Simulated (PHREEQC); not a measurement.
Part of a PHREEQC output (ion-association model, wateq4f.dat) (species under 1e-09 mol/kgw left out):

```
Initial solution 1.

-----------------------------Solution composition------------------------------

	Elements           Molality       Moles

	Cu(2)             1.700e-03   1.700e-03
	F                 1.400e-04   1.400e-04
	Na                1.400e-04   1.400e-04
	S(6)              1.700e-03   1.700e-03

----------------------------Description of solution----------------------------

                                       pH  =   5.013      Charge balance
                                       pe  =   4.000
                        Activity of water  =   1.000
                 Ionic strength (mol/kgw)  =   5.902e-03
                       Mass of water (kg)  =   1.000e+00
                 Total alkalinity (eq/kg)  =   1.378e-12
                       Temperature (°C)  =  50.00
                  Electrical balance (eq)  =   2.097e-12
 Percent error, 100*(Cat-|An|)/(Cat+|An|)  =   0.00
                               Iterations  =   7
                                  Total H  = 1.110125e+02
                                  Total O  = 5.551303e+01

----------------------------Distribution of species----------------------------

                                               Log       Log       Log    mole V
   Species          Molality    Activity  Molality  Activity     Gamma  cm³/mol

   H+              1.049e-05   9.711e-06    -4.979    -5.013    -0.033      0.00
   OH-             5.961e-09   5.465e-09    -8.225    -8.262    -0.038     (0)
   H2O             5.551e+01   9.999e-01     1.744    -0.000     0.000     18.23
Cu(2)         1.700e-03
   Cu+2            1.428e-03   1.029e-03    -2.845    -2.988    -0.142     (0)
   CuSO4           2.538e-04   2.541e-04    -3.596    -3.595     0.001     (0)
   Cu2(OH)2+2      6.830e-06   4.849e-06    -5.166    -5.314    -0.149     (0)
   CuF+            3.097e-06   2.842e-06    -5.509    -5.546    -0.037     (0)
   CuOH+           1.154e-06   1.059e-06    -5.938    -5.975    -0.037     (0)
   Cu(OH)2         2.276e-07   2.279e-07    -6.643    -6.642     0.001     (0)
F             1.400e-04
   F-              1.340e-04   1.229e-04    -3.873    -3.911    -0.038     (0)
   CuF+            3.097e-06   2.842e-06    -5.509    -5.546    -0.037     (0)
   HF              2.864e-06   2.868e-06    -5.543    -5.542     0.001     (0)
   NaF             9.028e-09   9.040e-09    -8.044    -8.044     0.001     (0)
   HF2-            1.667e-09   1.529e-09    -8.778    -8.816    -0.038     (0)
Na            1.400e-04
   Na+             1.392e-04   1.278e-04    -3.856    -3.893    -0.037     (0)
   NaSO4-          8.314e-07   7.651e-07    -6.080    -6.116    -0.036     (0)
   NaF             9.028e-09   9.040e-09    -8.044    -8.044     0.001     (0)
S(6)          1.700e-03
   SO4-2           1.443e-03   1.032e-03    -2.841    -2.986    -0.146     (0)
   CuSO4           2.538e-04   2.541e-04    -3.596    -3.595     0.001     (0)
   HSO4-           1.922e-06   1.766e-06    -5.716    -5.753    -0.037     (0)
   NaSO4-          8.314e-07   7.651e-07    -6.080    -6.116    -0.036     (0)

------------------------------Saturation indices-------------------------------

  Phase               SI** log IAP   log K(323 K,   1 atm)

  Antlerite        -0.19      8.10    8.29  Cu3(OH)4SO4
  Brochantite      -0.20     15.14   15.34  Cu4(OH)6SO4
  Chalcanthite     -3.42     -5.97   -2.56  CuSO4:5H2O
  Cu(OH)2          -0.74      7.04    7.78  Cu(OH)2
  CuF2             -9.43    -10.81   -1.38  CuF2
  CuF2:2H2O        -6.05    -10.81   -4.76  CuF2:2H2O
  CuOCuSO4         -8.45      1.06    9.51  CuO:CuSO4
  CuSO4            -7.96     -5.97    1.98  CuSO4
  H2(g)           -18.03    -21.28   -3.25  H2
  H2O(g)           -0.91     -0.00    0.91  H2O
  Langite           0.60     15.14   14.54  Cu4(OH)6SO4:H2O
  Mirabilite      -10.74    -10.77   -0.04  Na2SO4:10H2O
  O2(g)           -39.36    -42.39   -3.03  O2
  Tenorite          0.28      7.04    6.76  CuO
  Thenardite      -10.56    -10.77   -0.21  Na2SO4

**For a gas, SI = log10(fugacity). Fugacity = pressure * phi / 1 atm.
  For ideal gases, phi = 1.
```

Task: What share of the Cu does its main species hold, and what mean charge does dissolved Cu carry?

Result: Cu+2 holds 84 % of the Cu; over all its species the charge per Cu is 1.69.

Precipitation was switched off in this run. Saturation is exceeded, for instance for Tenorite (slow to form); the values hold only as long as no solid forms. Constants without temperature data keep their 25 °C values here. Rows of some solids may be left out of the saturation table. The pe isn't typed and stays at its default of 4, so the indices of metals, sulfur and redox gases mean little. Solids whose constants lack an enthalpy keep their 25 °C log K in the table.
